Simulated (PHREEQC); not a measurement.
Part of a PHREEQC output (ion-association model, phreeqc.dat) (species under 1e-09 mol/kgw left out):

```
Initial solution 1.

-----------------------------Solution composition------------------------------

	Elements           Molality       Moles

	Br                1.453e-04   1.453e-04
	Ca                3.447e-03   3.447e-03
	Cl                5.986e-03   5.986e-03
	Cu(2)             1.623e-04   1.623e-04
	K                 7.885e-04   7.885e-04
	Mg                1.202e-03   1.202e-03
	Na                5.966e-03   5.966e-03
	S(6)              5.179e-03   5.179e-03

----------------------------Description of solution----------------------------

                                       pH  =   3.630
                                       pe  =   8.800
    Specific Conductance (µS/cm,  20°C)  = 1543
                        Density (g/cm³)  =   0.99916
                               Volume (L)  =   1.00190
                        Activity of water  =   1.000
                 Ionic strength (mol/kgw)  =   2.256e-02
                       Mass of water (kg)  =   1.000e+00
                 Total alkalinity (eq/kg)  =  -3.210e-04
                       Temperature (°C)  =  20.00
                  Electrical balance (eq)  =   2.080e-04
 Percent error, 100*(Cat-|An|)/(Cat+|An|)  =   0.71
                               Iterations  =   4
                                  Total H  = 1.110128e+02
                                  Total O  = 5.552693e+01

----------------------------Distribution of species----------------------------

                                               Log       Log       Log    mole V
   Species          Molality    Activity  Molality  Activity     Gamma  cm³/mol

   H+              2.646e-04   2.344e-04    -3.577    -3.630    -0.053      0.00
   H2O             5.551e+01   9.996e-01     1.744    -0.000     0.000     18.05
Br            1.453e-04
   Br-             1.453e-04   1.248e-04    -3.838    -3.904    -0.066     24.41
Ca            3.447e-03
   Ca+2            2.804e-03   1.613e-03    -2.552    -2.792    -0.240    -17.87
   CaSO4           6.420e-04   6.453e-04    -3.192    -3.190     0.002      7.30
   CaHSO4+         1.072e-06   9.284e-07    -5.970    -6.032    -0.063     (0)
Cl            5.986e-03
   Cl-             5.985e-03   5.164e-03    -2.223    -2.287    -0.064     18.01
   CuCl+           9.304e-07   8.039e-07    -6.031    -6.095    -0.063      2.13
   CuCl2           2.099e-09   2.110e-09    -8.678    -8.676     0.002     24.79
Cu(2)         1.623e-04
   Cu+2            1.273e-04   7.419e-05    -3.895    -4.130    -0.235    -26.25
   CuSO4           3.400e-05   3.418e-05    -4.468    -4.466     0.002     12.42
   CuCl+           9.304e-07   8.039e-07    -6.031    -6.095    -0.063      2.13
   CuOH+           3.661e-09   3.163e-09    -8.436    -8.500    -0.063     (0)
   CuCl2           2.099e-09   2.110e-09    -8.678    -8.676     0.002     24.79
K             7.885e-04
   K+              7.770e-04   6.698e-04    -3.110    -3.174    -0.064      8.93
   KSO4-           1.156e-05   1.007e-05    -4.937    -4.997    -0.060     34.07
Mg            1.202e-03
   Mg+2            9.404e-04   5.479e-04    -3.027    -3.261    -0.235    -21.31
   MgSO4           2.620e-04   2.633e-04    -3.582    -3.579     0.002      5.63
Na            5.966e-03
   Na+             5.899e-03   5.121e-03    -2.229    -2.291    -0.061     -1.59
   NaSO4-          6.670e-05   5.809e-05    -4.176    -4.236    -0.060     14.89
S(6)          5.179e-03
   SO4-2           4.107e-03   2.337e-03    -2.387    -2.631    -0.245     14.22
   CaSO4           6.420e-04   6.453e-04    -3.192    -3.190     0.002      7.30
   MgSO4           2.620e-04   2.633e-04    -3.582    -3.579     0.002      5.63
   NaSO4-          6.670e-05   5.809e-05    -4.176    -4.236    -0.060     14.89
   HSO4-           5.530e-05   4.788e-05    -4.257    -4.320    -0.063     40.01
   CuSO4           3.400e-05   3.418e-05    -4.468    -4.466     0.002     12.42
   KSO4-           1.156e-05   1.007e-05    -4.937    -4.997    -0.060     34.07
   CaHSO4+         1.072e-06   9.284e-07    -5.970    -6.032    -0.063     (0)

------------------------------Saturation indices-------------------------------

  Phase               SI** log IAP   log K(293 K,   1 atm)

  Gypsum           -0.84     -5.42   -4.58  CaSO4:2H2O
  H2(g)           -24.90    -27.99   -3.09  H2
  H2O(g)           -1.63     -0.00    1.63  H2O
  Halite           -6.14     -4.58    1.57  NaCl
  O2(g)           -35.19    -38.05   -2.85  O2
  Sylvite          -6.34     -5.46    0.87  KCl

**For a gas, SI = log10(fugacity). Fugacity = pressure * phi / 1 atm.
  For ideal gases, phi = 1.
```

Problem. What share of the Na does its main species hold, and what mean charge does dissolved Na carry?

Solution. Na+ holds 99 % of the Na; over all its species the charge per Na is 0.98.

Precipitation was switched off in this run. Rows of some solids may be left out of the saturation table.
